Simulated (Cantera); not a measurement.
## Thermodynamics of thermal oxidation and active oxidation of silicon, feed Si + N2O + H2

A closed system holds: 1 mol Si, a varied amount of N2O, 20 mol H2, equilibrated at 10.0 mbar.

Equilibrium computed with Cantera from the NASA thermochemical tables; the gas is ideal and each condensed phase is pure. Candidate condensed phases: H2O, Si, SiO2, Si2N2O, Si3N4; 35 gas species. Mutual solubility and eutectic melting of coexisting phases are not modelled. The tables hold silica as quartz up to 1696 K and as liquid above; real silica turns to tridymite and cristobalite and melts near 1996 K. The numbers say what is thermodynamically allowed, not how fast it happens.

Q: Map the stable condensed phases over T = 1173, 1273, 1373, 1473, 1573, 1673, 1773, 1873, 1973, 2073, 2173 K and n(N2O) in mol = 0.47, 1.1, 1.6, 2.2, 2.8, 3.4, 4, 4.6.

A: 
```
T in K \ n(N2O) in mol
         0.47  1.1  1.6  2.2  2.8  3.4    4  4.6
   2173     A    A    A    A    A    A    A    A
   2073     B    A    A    A    A    A    A    A
   1973     B    A    A    A    A    C    C    C
   1873     B    A    C    C    C    C    C    C
   1773     B    C    C    C    C    C    C    C
   1673     D    C    C    C    C    C    C    C
   1573     D    E    E    C    C    C    C    C
   1473     D    E    E    C    C    C    C    C
   1373     D    E    E    C    C    C    C    C
   1273     D    E    E    C    C    C    C    C
   1173     D    E    E    C    C    C    C    C
```
A: gas only; B: Si; C: SiO2; D: Si + Si2N2O; E: SiO2 + Si2N2O.
